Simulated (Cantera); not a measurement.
A Cantera script and what it prints.

```python
import numpy as np
import cantera as ct

gas_names = [...]  # 109 gases of nasa_gas.yaml made of C, Cl, H, Si
cond_names = """
    C(gr) C6H6(L) C7H8(L) C8H18(L),n-octa Si(cr) Si(L) SiC(b)
""".split()


# ... load() reads the species with a 1 bar reference pressure and builds the phases ...
atoms = {
    'SiCl4': {'Si': 1, 'CL': 4},
    'C2H2': {'C': 2, 'H': 2},
    'H2': {'H': 2},
}
top_T = {'C(gr)': 4500, 'SiC(b)': 3050}  # K; cautious upper limits of use, not melting points


# ... equilibrate(T, P, feed) seeds the gas with the atoms and calls Mixture.equilibrate('TP', solver="vcs", rtol=1e-11, max_steps=5000) ...
results = []
feed = {'SiCl4': 1, 'C2H2': 0.23, 'H2': 2.2}  # mol
for P in [100, 270, 720, 1900, 5200, 14000, 37000, 100000]:
    for T in [2048, 2098, 2148, 2198, 2248, 2298, 2348, 2398, 2448]:
        mix = equilibrate(T, P, feed)
        results.append((T, P, feed, dict(zip(mix.species_names, mix.species_moles))))

for T, P, feed, n in results:
    print(f"{T:7g} {P:10.4g}  " + (" + ".join(c for c in cond_names if n.get(c, 0) > 1e-12) or "gas only"))
```

Result:

```
   2048        100  C(gr) + SiC(b)
   2098        100  C(gr) + SiC(b)
   2148        100  C(gr) + SiC(b)
   2198        100  C(gr)
   2248        100  C(gr)
   2298        100  C(gr)
   2348        100  C(gr)
   2398        100  C(gr)
   2448        100  C(gr)
   2048        270  C(gr) + SiC(b)
   2098        270  C(gr) + SiC(b)
   2148        270  C(gr) + SiC(b)
   2198        270  C(gr) + SiC(b)
   2248        270  C(gr) + SiC(b)
   2298        270  C(gr)
   2348        270  C(gr)
   2398        270  C(gr)
   2448        270  C(gr)
   2048        720  C(gr) + SiC(b)
   2098        720  C(gr) + SiC(b)
   2148        720  C(gr) + SiC(b)
   2198        720  C(gr) + SiC(b)
   2248        720  C(gr) + SiC(b)
   2298        720  C(gr) + SiC(b)
   2348        720  C(gr)
   2398        720  C(gr)
   2448        720  C(gr)
   2048       1900  C(gr) + SiC(b)
   2098       1900  C(gr) + SiC(b)
   2148       1900  C(gr) + SiC(b)
   2198       1900  C(gr) + SiC(b)
   2248       1900  C(gr) + SiC(b)
   2298       1900  C(gr) + SiC(b)
   2348       1900  C(gr) + SiC(b)
   2398       1900  C(gr)
   2448       1900  C(gr)
   2048       5200  C(gr) + SiC(b)
   2098       5200  C(gr) + SiC(b)
   2148       5200  C(gr) + SiC(b)
   2198       5200  C(gr) + SiC(b)
   2248       5200  C(gr) + SiC(b)
   2298       5200  C(gr) + SiC(b)
   2348       5200  C(gr) + SiC(b)
   2398       5200  C(gr) + SiC(b)
   2448       5200  C(gr)
   2048    1.4e+04  C(gr) + SiC(b)
   2098    1.4e+04  C(gr) + SiC(b)
   2148    1.4e+04  C(gr) + SiC(b)
   2198    1.4e+04  C(gr) + SiC(b)
   2248    1.4e+04  C(gr) + SiC(b)
   2298    1.4e+04  C(gr) + SiC(b)
   2348    1.4e+04  C(gr) + SiC(b)
   2398    1.4e+04  C(gr) + SiC(b)
   2448    1.4e+04  C(gr) + SiC(b)
   2048    3.7e+04  C(gr) + SiC(b)
   2098    3.7e+04  C(gr) + SiC(b)
   2148    3.7e+04  C(gr) + SiC(b)
   2198    3.7e+04  C(gr) + SiC(b)
   2248    3.7e+04  C(gr) + SiC(b)
   2298    3.7e+04  C(gr) + SiC(b)
   2348    3.7e+04  C(gr) + SiC(b)
   2398    3.7e+04  C(gr) + SiC(b)
   2448    3.7e+04  C(gr) + SiC(b)
   2048      1e+05  C(gr) + SiC(b)
   2098      1e+05  C(gr) + SiC(b)
   2148      1e+05  C(gr) + SiC(b)
   2198      1e+05  C(gr) + SiC(b)
   2248      1e+05  C(gr) + SiC(b)
   2298      1e+05  C(gr) + SiC(b)
   2348      1e+05  C(gr) + SiC(b)
   2398      1e+05  C(gr) + SiC(b)
   2448      1e+05  C(gr) + SiC(b)
```

Cantera equilibrium calculation (NASA polynomials, part measured and part estimated; ideal gas, pure solids and liquids). The tables' values for SiCl3 are old estimates.
